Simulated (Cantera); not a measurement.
## Gas-phase reforming

An isothermal, constant-pressure homogeneous reactor starts with 63.3 % CH4, 36.7 % H2O, at 2125 K and 100000 Pa.

Detailed kinetics in Cantera: GRI-Mech 3.0 (53 species, 325 reactions). GRI-Mech 3.0 stops at C3 and has no aromatics, soot or wall deposition, so with more carbon than oxygen in the feed, carbon stays in small species such as C2H2 where larger ones or solid carbon would form.

```
t (s)       x CH4     x H2O      x O2   x CH2CO    x H2O2    x C2H     x CO
--------  -------  --------  --------  --------  --------  -------  -------
5.00e-5     0.161     0.258   3.21e-8  0.000180  1.74e-10  1.57e-5  0.00484
0.000123   0.0772     0.230   2.46e-8  0.000200  1.44e-10  1.95e-5   0.0100
0.000303   0.0348     0.206   2.00e-8  0.000188  1.27e-10  2.14e-5   0.0204
0.000745   0.0189     0.174   1.55e-8  0.000152  9.63e-11  2.08e-5   0.0411
0.00183    0.0141     0.128   8.44e-9   9.50e-5  4.95e-11  1.72e-5   0.0764
0.00451    0.0103    0.0736   2.85e-9   4.37e-5  1.53e-11  1.29e-5    0.120
0.0111    0.00631    0.0289  4.53e-10   1.38e-5  2.23e-12  9.65e-6    0.159
0.0273    0.00298   0.00533  1.57e-11   2.49e-6    <1e-12  8.04e-6    0.179
0.0671    0.00135  0.000145    <1e-12   2.67e-7    <1e-12  7.73e-6    0.183
0.165     0.00125   1.39e-6    <1e-12   1.97e-7    <1e-12  7.73e-6    0.184
0.406     0.00125   1.37e-6    <1e-12   1.97e-7    <1e-12  7.73e-6    0.184
1.00      0.00125   1.37e-6    <1e-12   1.97e-7    <1e-12  7.73e-6    0.184
```
x: mole fraction; the columns are a selection and need not sum to one.

Equilibrium at this temperature and pressure: CH4 0.00125, H2O 1.37e-6, O2 <1e-12, CH2CO 1.97e-7, H2O2 <1e-12, C2H 7.73e-6, CO 0.184 (gas phase only).
